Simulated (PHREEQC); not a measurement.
PHREEQC input (ion-association model, wateq4f.dat):

```
SOLUTION 1
  temp 25
  units mol/kgw
  pH 7 charge
  S(6) 0.0062
  Ni 0.0062
  Na 0.0135
  Cl 0.017
END
```

Output:

```
Initial solution 1.

-----------------------------Solution composition------------------------------

	Elements           Molality       Moles

	Cl                1.700e-02   1.700e-02
	Na                1.350e-02   1.350e-02
	Ni                6.200e-03   6.200e-03
	S(6)              6.200e-03   6.200e-03

----------------------------Description of solution----------------------------

                                       pH  =   2.604      Charge balance
                                       pe  =   4.000
                        Activity of water  =   0.999
                 Ionic strength (mol/kgw)  =   3.575e-02
                       Mass of water (kg)  =   1.000e+00
                 Total alkalinity (eq/kg)  =  -3.500e-03
                       Temperature (°C)  =  25.00
                  Electrical balance (eq)  =   6.271e-12
 Percent error, 100*(Cat-|An|)/(Cat+|An|)  =   0.00
                               Iterations  =   7
                                  Total H  = 1.110159e+02
                                  Total O  = 5.553102e+01

----------------------------Distribution of species----------------------------

                                               Log       Log       Log    mole V
   Species          Molality    Activity  Molality  Activity     Gamma  cm³/mol

   H+              2.867e-03   2.486e-03    -2.543    -2.604    -0.062      0.00
   OH-             4.829e-12   4.024e-12   -11.316   -11.395    -0.079     (0)
   H2O             5.551e+01   9.992e-01     1.744    -0.000     0.000     18.07
Cl            1.700e-02
   Cl-             1.689e-02   1.409e-02    -1.772    -1.851    -0.079     (0)
   NiCl+           1.054e-04   8.858e-05    -3.977    -4.053    -0.076     (0)
   NiCl2           4.494e-06   4.531e-06    -5.347    -5.344     0.004     (0)
H(0)          8.679e-17
   H2              4.340e-17   4.375e-17   -16.363   -16.359     0.004     (0)
Na            1.350e-02
   Na+             1.335e-02   1.125e-02    -1.874    -1.949    -0.075     (0)
   NaSO4-          1.466e-04   1.242e-04    -3.834    -3.906    -0.072     (0)
Ni            6.200e-03
   Ni+2            5.023e-03   2.503e-03    -2.299    -2.602    -0.303     (0)
   NiSO4           1.066e-03   1.075e-03    -2.972    -2.968     0.004     (0)
   NiCl+           1.054e-04   8.858e-05    -3.977    -4.053    -0.076     (0)
   NiCl2           4.494e-06   4.531e-06    -5.347    -5.344     0.004     (0)
   Ni(SO4)2-2      2.553e-07   1.272e-07    -6.593    -6.895    -0.303     (0)
   NiOH+           1.653e-10   1.389e-10    -9.782    -9.857    -0.076     (0)
   Ni(OH)2         4.011e-17   4.044e-17   -16.397   -16.393     0.004     (0)
   Ni(OH)3-        1.935e-25   1.625e-25   -24.713   -24.789    -0.076     (0)
O(0)          0.000e+00
   O2              0.000e+00   0.000e+00   -59.666   -59.663     0.004     (0)
S(6)          6.200e-03
   SO4-2           4.353e-03   2.203e-03    -2.361    -2.657    -0.296     (0)
   NiSO4           1.066e-03   1.075e-03    -2.972    -2.968     0.004     (0)
   HSO4-           6.334e-04   5.325e-04    -3.198    -3.274    -0.075     (0)
   NaSO4-          1.466e-04   1.242e-04    -3.834    -3.906    -0.072     (0)
   Ni(SO4)2-2      2.553e-07   1.272e-07    -6.593    -6.895    -0.303     (0)

------------------------------Saturation indices-------------------------------

  Phase               SI** log IAP   log K(298 K,   1 atm)

  Bunsenite        -9.84      2.61   12.45  NiO
  H2(g)           -13.21    -16.36   -3.15  H2
  H2O(g)           -1.51     -0.00    1.51  H2O
  Halite           -5.38     -3.80    1.58  NaCl
  Mirabilite       -5.44     -6.56   -1.11  Na2SO4:10H2O
  Morenosite       -2.90     -5.26   -2.36  NiSO4:7H2O
  Ni(OH)2          -8.19      2.61   10.80  Ni(OH)2
  Ni4(OH)6SO4     -29.44      2.56   32.00  Ni4(OH)6SO4
  O2(g)           -56.77    -59.66   -2.89  O2
  Retgersite       -3.22     -5.26   -2.04  NiSO4:6H2O
  Thenardite       -6.38     -6.55   -0.18  Na2SO4

**For a gas, SI = log10(fugacity). Fugacity = pressure * phi / 1 atm.
  For ideal gases, phi = 1.
```

This is a speciation only: nothing precipitates in the calculation. Rows of some solids may be left out of the saturation table. The pe isn't typed and stays at its default of 4, so the indices of metals, sulfur and redox gases mean little.
